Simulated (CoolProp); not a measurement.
The fluid at 298.15 K and 0.123 MPa is throttled through a valve to 0.0389 MPa with no heat exchange. The same conditions are run with several fluids, on thermodynamics alone (safety and materials aside).

Model: reference Helmholtz-energy equation of state of each fluid (R1224YDZ: Akasaka 2023; R1123: Akasaka 2020; C2F6 (R116): Lemmon 2006; CF4 (R14): Platzer 1990; trans-2-butene: Lemmon 2005), in CoolProp. The equations of Platzer and Polt are older, rougher fits.

Question: Rank R1224YDZ, R1123, C2F6 (R116), CF4 (R14), trans-2-butene by temperature change (K), highest first.

Answer: CF4 (R14) (-0.5), C2F6 (R116) (-0.7), R1123 (-1.1), trans-2-butene (-2.6), R1224YDZ (-3.3)

```tsv
fluid	final density (kg/m³)
R1224YDZ	2.40
R1123	1.30
C2F6 (R116)	2.18
CF4 (R14)	1.39
trans-2-butene	0.899
```
